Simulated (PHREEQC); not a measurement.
PHREEQC input (ion-association model, phreeqc.dat):

```
SOLUTION 1
  temp 25
  units mol/kgw
  pH 7 charge
  Cl 0.1405
  Cu(2) 0.068
  S(6) 0.23
  Na 0.0045
END
```

Output (species under 1e-10 mol/kgw left out):

```
Initial solution 1.

-----------------------------Solution composition------------------------------

	Elements           Molality       Moles

	Cl                1.405e-01   1.405e-01
	Cu(2)             6.800e-02   6.800e-02
	Na                4.500e-03   4.500e-03
	S(6)              2.300e-01   2.300e-01

----------------------------Description of solution----------------------------

                                       pH  =   0.674      Charge balance
                                       pe  =   4.000
    Specific Conductance (µS/cm,  25°C)  = 88841
                        Density (g/cm³)  =   1.01921
                               Volume (L)  =   1.01251
                        Activity of water  =   0.988
                 Ionic strength (mol/kgw)  =   4.610e-01
                       Mass of water (kg)  =   1.000e+00
                 Total alkalinity (eq/kg)  =  -4.600e-01
                       Temperature (°C)  =  25.00
                  Electrical balance (eq)  =   1.107e-10
 Percent error, 100*(Cat-|An|)/(Cat+|An|)  =   0.00
                               Iterations  =  10
                                  Total H  = 1.114724e+02
                                  Total O  = 5.642622e+01

----------------------------Distribution of species----------------------------

                                               Log       Log       Log    mole V
   Species          Molality    Activity  Molality  Activity     Gamma  cm³/mol

   H+              2.759e-01   2.116e-01    -0.559    -0.674    -0.115      0.00
   H2O             5.551e+01   9.881e-01     1.744    -0.005     0.000     18.07
Cl            1.405e-01
   Cl-             1.357e-01   8.895e-02    -0.867    -1.051    -0.184     18.67
   CuCl+           4.520e-03   2.966e-03    -2.345    -2.528    -0.183      1.57
   CuCl2           1.274e-04   1.417e-04    -3.895    -3.849     0.046     31.02
   CuCl3-          6.814e-08   4.471e-08    -7.167    -7.350    -0.183     (0)
Cu(2)         6.800e-02
   Cu+2            4.846e-02   1.239e-02    -1.315    -1.907    -0.592    -25.47
   CuSO4           1.489e-02   1.656e-02    -1.827    -1.781     0.046     13.09
   CuCl+           4.520e-03   2.966e-03    -2.345    -2.528    -0.183      1.57
   CuCl2           1.274e-04   1.417e-04    -3.895    -3.849     0.046     31.02
   CuCl3-          6.814e-08   4.471e-08    -7.167    -7.350    -0.183     (0)
   CuOH+           8.815e-10   5.784e-10    -9.055    -9.238    -0.183     (0)
Na            4.500e-03
   Na+             4.353e-03   3.128e-03    -2.361    -2.505    -0.144     -0.66
   NaSO4-          1.473e-04   1.026e-04    -3.832    -3.989    -0.157     19.80
S(6)          2.300e-01
   HSO4-           1.841e-01   1.347e-01    -0.735    -0.871    -0.136     40.85
   SO4-2           3.085e-02   6.546e-03    -1.511    -2.184    -0.673     16.96
   CuSO4           1.489e-02   1.656e-02    -1.827    -1.781     0.046     13.09
   NaSO4-          1.473e-04   1.026e-04    -3.832    -3.989    -0.157     19.80

------------------------------Saturation indices-------------------------------

  Phase               SI** log IAP   log K(298 K,   1 atm)

  H2(g)            -9.40    -12.50   -3.10  H2
  H2O(g)           -1.51     -0.01    1.50  H2O
  Halite           -5.13     -3.56    1.57  NaCl
  O2(g)           -64.50    -67.39   -2.89  O2

**For a gas, SI = log10(fugacity). Fugacity = pressure * phi / 1 atm.
  For ideal gases, phi = 1.
```

No solid was allowed to form. Complexes and solids missing from the database can't appear. Rows of some solids may be left out of the saturation table. The pe isn't typed and stays at its default of 4, so the indices of metals, sulfur and redox gases mean little.
